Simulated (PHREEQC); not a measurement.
PHREEQC input (ion-association model, phreeqc.dat):

```
SOLUTION 1
  temp 75
  units mol/kgw
  pH 7 charge
  Na 0.0034
  Si 0.00038
  K 0.06076
  P 0.02
END
```

Output (species under 1e-08 mol/kgw left out):

```
Initial solution 1.

-----------------------------Solution composition------------------------------

	Elements           Molality       Moles

	K                 6.076e-02   6.076e-02
	Na                3.400e-03   3.400e-03
	P                 2.000e-02   2.000e-02
	Si                3.800e-04   3.800e-04

----------------------------Description of solution----------------------------

                                       pH  =  10.841      Charge balance
                                       pe  =   4.000
    Specific Conductance (µS/cm,  75°C)  = 19963
                        Density (g/cm³)  =   0.97895
                               Volume (L)  =   1.02633
                        Activity of water  =   0.998
                 Ionic strength (mol/kgw)  =   9.241e-02
                       Mass of water (kg)  =   1.000e+00
                 Total alkalinity (eq/kg)  =   4.416e-02
                       Temperature (°C)  =  75.00
                  Electrical balance (eq)  =  -4.510e-17
 Percent error, 100*(Cat-|An|)/(Cat+|An|)  =  -0.00
                               Iterations  =  11
                                  Total H  = 1.110478e+02
                                  Total O  = 5.560676e+01

----------------------------Distribution of species----------------------------

                                               Log       Log       Log    mole V
   Species          Molality    Activity  Molality  Activity     Gamma  cm³/mol

   OH-             1.902e-02   1.422e-02    -1.721    -1.847    -0.126     -3.92
   H2O             5.551e+01   9.982e-01     1.744    -0.001     0.000     18.48
K             6.076e-02
   K+              6.018e-02   4.513e-02    -1.221    -1.345    -0.125     10.20
   KHPO4-          5.849e-04   4.536e-04    -3.233    -3.343    -0.110     36.10
Na            3.400e-03
   Na+             3.366e-03   2.593e-03    -2.473    -2.586    -0.113      0.36
   NaHPO4-         3.360e-05   2.605e-05    -4.474    -4.584    -0.110     43.48
P             2.000e-02
   HPO4-2          1.465e-02   5.154e-03    -1.834    -2.288    -0.454      4.92
   PO4-3           4.727e-03   3.795e-04    -2.325    -3.421    -1.095    -26.45
   KHPO4-          5.849e-04   4.536e-04    -3.233    -3.343    -0.110     36.10
   NaHPO4-         3.360e-05   2.605e-05    -4.474    -4.584    -0.110     43.48
   H2PO4-          1.213e-06   9.406e-07    -5.916    -6.027    -0.110     32.15
Si            3.800e-04
   H3SiO4-         3.358e-04   2.538e-04    -3.474    -3.596    -0.122     27.95
   H2SiO4-2        3.747e-05   1.355e-05    -4.426    -4.868    -0.442     (0)
   H4SiO4          6.692e-06   6.836e-06    -5.174    -5.165     0.009     49.53

------------------------------Saturation indices-------------------------------

  Phase               SI** log IAP   log K(348 K,   1 atm)

  Chalcedony       -2.11     -5.16   -3.05  SiO2
  H2(g)           -29.89    -33.02   -3.13  H2
  H2O(g)           -0.42     -0.00    0.42  H2O
  O2(g)            -9.43    -12.53   -3.10  O2
  Quartz           -1.81     -5.16   -3.35  SiO2
  SiO2(a)          -2.80     -5.16   -2.36  SiO2

**For a gas, SI = log10(fugacity). Fugacity = pressure * phi / 1 atm.
  For ideal gases, phi = 1.
```

Precipitation was switched off in this run. Complexes and solids missing from the database can't appear. Away from 25 °C the constants follow the database's enthalpies or fits; those with neither stay at their 25 °C values. Rows of some solids may be left out of the saturation table. The pe isn't typed and stays at its default of 4, so the indices of metals, sulfur and redox gases mean little. Solids whose constants lack an enthalpy keep their 25 °C log K in the table.
